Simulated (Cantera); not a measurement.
Input: 1 mol Si3N4, a varied amount of C, 4.8 mol H2, held at 550 Pa.

Cantera equilibrium calculation (NASA polynomials, part measured and part estimated; ideal gas, pure solids and liquids). Candidate condensed phases: C, C6H6, C7H8, C8H18, Si, SiC, Si3N4; 105 gas species. Mutual solubility and eutectic melting of coexisting phases are not modelled. Equilibrium is a limit: real reactors are often held back by kinetics, nucleation or transport.

Problem. What condenses at these points (T in K, n(C) in mol): (2523, 0.34); (2273, 0.21); (2523, 0.21); (2323, 0.02); (2623, 0.051); (2373, 0.34); (2623, 0.21)?

Solution. 
| T (K) | n(C) in mol | condensed phases | Si condensed (%) |
|---|---|---|---|
| 2523 | 0.34 | gas only | 0.0 |
| 2273 | 0.21 | Si + SiC | 54.0 |
| 2523 | 0.21 | gas only | 0.0 |
| 2323 | 0.02 | Si | 29.3 |
| 2623 | 0.051 | gas only | 0.0 |
| 2373 | 0.34 | SiC | 0.5 |
| 2623 | 0.21 | gas only | 0.0 |
